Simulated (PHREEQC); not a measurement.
Solution (25 °C): 67 mmol/kgw CdSO4, 0.068 mmol/kgw Na2SO4 and 0.044 mmol/kgw HCl. It is in equilibrium with CO2 at log p = -2 (atm). Otherwise closed; pH follows from the charge balance.

All values are PHREEQC results (ion-association model, wateq4f.dat), not measurements.

**Question.** Give the saturation index SI = log(IAP/K) of Otavite (CdCO3), CdOHCl (CdOHCl), before anything precipitates. Which could form?

**Answer.** Otavite -0.75; CdOHCl -5.64. All of them are undersaturated. (pH 4.62.)

A positive SI says that a solid can form, not how fast.
